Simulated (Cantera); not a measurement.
## Counterflow diffusion flame

A counterflow diffusion flame at 750 Torr, nozzles 20 mm apart: fuel side C2H6 = 1 (molar parts) at 450 K, oxidiser side O2 : N2 = 0.2 : 0.8 (molar parts) at 725 K, fuel mass flux 1.1 times the oxidiser's; mixture-averaged transport, no radiation.

Cantera simulation using GRI-Mech 3.0 (53 species, 325 reactions); the numbers are that mechanism's predictions, not measurements. GRI-Mech 3.0 has no aromatics or soot, which form on the fuel side of real flames. The maximum strain rate includes the flame's own expansion and is several times the mean.

| oxidiser flux (kg/m²/s) | max strain (1/s) | mean strain (1/s) | T max (K) | peak x OH | peak x H | peak x NO | peak x CO | peak x C2H2 |
|---|---|---|---|---|---|---|---|---|
| 0.25 | 248 | 43.3 | 2159 | 0.00917 | 0.00527 | 0.000329 | 0.0685 | 0.0444 |
| 0.36 | 347 | 62.3 | 2136 | 0.00915 | 0.00566 | 0.000304 | 0.0679 | 0.0425 |
| 0.53 | 497 | 91.7 | 2114 | 0.00912 | 0.00608 | 0.000279 | 0.0674 | 0.0405 |
| 0.78 | 709 | 135 | 2092 | 0.00905 | 0.00650 | 0.000251 | 0.0671 | 0.0384 |
| 1.1 | 971 | 190 | 2071 | 0.00887 | 0.00681 | 0.000222 | 0.0669 | 0.0363 |
| 1.6 | 1360 | 277 | 2045 | 0.00858 | 0.00707 | 0.000187 | 0.0670 | 0.0337 |
| 2.4 | 1970 | 415 | 2012 | 0.00811 | 0.00722 | 0.000146 | 0.0675 | 0.0302 |
x: mole fraction; the columns are a selection and need not sum to one.
